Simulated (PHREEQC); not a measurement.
PHREEQC input (Pitzer model, pitzer.dat):

```
SOLUTION 1
  temp 25
  units mol/kgw
  pH 7 charge
  Br 4.6
  Na 4.98
  S(6) 0.19
  Li 1.6
END
```

Output:

```
Initial solution 1.

-----------------------------Solution composition------------------------------

	Elements           Molality       Moles

	Br                4.600e+00   4.600e+00
	Li                1.600e+00   1.600e+00
	Na                4.980e+00   4.980e+00
	S(6)              1.900e-01   1.900e-01

----------------------------Description of solution----------------------------

                                       pH  =  13.637      Charge balance
                                       pe  =   4.000
    Specific Conductance (µS/cm,  25°C)  = 298047
                        Density (g/cm³)  =   1.34355
                               Volume (L)  =   1.14519
                        Activity of water  =   0.732
                 Ionic strength (mol/kgw)  =   6.770e+00
                       Mass of water (kg)  =   1.000e+00
                 Total alkalinity (eq/kg)  =   1.600e+00
                       Temperature (°C)  =  25.00
                  Electrical balance (eq)  =  -2.394e-09
 Percent error, 100*(Cat-|An|)/(Cat+|An|)  =  -0.00
                               Iterations  =  20
                         Gamma iterations  =   6
                      Osmotic coefficient  =   1.33690
                         Density of water  =   0.99704
                                  Total H  = 1.126124e+02
                                  Total O  = 5.786622e+01

----------------------------Distribution of species----------------------------

                                                    MacInnes  MacInnes
                                MacInnes       Log       Log       Log    mole V
   Species          Molality    Activity  Molality  Activity     Gamma  cm³/mol

   OH-             1.600e+00   3.210e-01     0.204    -0.493    -0.698      5.70
   H+              3.875e-15   2.307e-14   -14.412   -13.637     0.775      0.00
   H2O             5.551e+01   7.317e-01     1.744    -0.136     0.000     18.07
Br            4.600e+00
   Br-             4.600e+00   3.342e+00     0.663     0.524    -0.139     26.21
Li            1.600e+00
   Li+             1.600e+00   6.897e+00     0.204     0.839     0.635      0.20
Na            4.980e+00
   Na+             4.980e+00   1.066e+01     0.697     1.028     0.330      1.42
S(6)          1.900e-01
   SO4-2           1.900e-01   9.463e-04    -0.721    -3.024    -2.303     27.07
   HSO4-           6.379e-15   2.080e-15   -14.195   -14.682    -0.487     42.12

------------------------------Saturation indices-------------------------------

  Phase               SI** log IAP   log K(298 K,   1 atm)

  H2O(g)           -1.64     -0.14    1.50  H2O
  Mirabilite       -1.09     -2.33   -1.24  Na2SO4:10H2O
  Thenardite       -0.67     -0.97   -0.30  Na2SO4

**For a gas, SI = log10(fugacity). Fugacity = pressure * phi / 1 atm.
  For ideal gases, phi = 1.
```

Precipitation was switched off in this run. In brines, pH and single-ion activities rest on the MacInnes convention. Rows of some solids may be left out of the saturation table. The pe isn't typed and stays at its default of 4, so the indices of metals, sulfur and redox gases mean little.
